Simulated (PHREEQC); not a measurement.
Solution (20 °C): 1 mmol/kgw MgCl2, 2.2 mmol/kgw Na2CO3 and 21 mmol/kgw KCl. Closed to the air; pH follows from the charge balance.

All values are PHREEQC results (ion-association model, wateq4f.dat), not measurements.

Task: The ionic strength comes out as 0.0289 mol/kgw. What activity coefficients do CO3-2, Mg+2, OH-, Cl-, HCO3- get?

Result: CO3-2 0.54, Mg+2 0.55, OH- 0.85, Cl- 0.85, HCO3- 0.86.

This is a speciation only: nothing precipitates in the calculation. Saturation is exceeded, for instance for Brucite, Magnesite (slow to form); the values hold only as long as no solid forms.
